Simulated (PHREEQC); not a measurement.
Model water analysis in mg/kgw, 65 °C, pH 6.97: Na 11800; K 481; Ca 376; Mg 360; Cl 19000; S(6) as SO4 1380; Alkalinity as HCO3 6.11; Sr 24.8; Ba 2.75.

Valence states are taken as typed.

The numbers come from PHREEQC with the Pitzer model, pitzer.dat.

Question: The ionic strength comes out as 0.609 mol/kgw. What activity coefficients do Sr+2, Ba+2, HCO3-, Ca+2, Cl- get?

Answer: Sr+2 0.20, Ba+2 0.17, HCO3- 0.59, Ca+2 0.20, Cl- 0.63. Single-ion values are on the MacInnes scale.

No solid was allowed to form. Examples of supersaturated solids here: Barite. Others may be too. Species that the database lacks are ignored. At this temperature some constants are extrapolated from 25 °C, and those without enthalpy data are left unchanged.
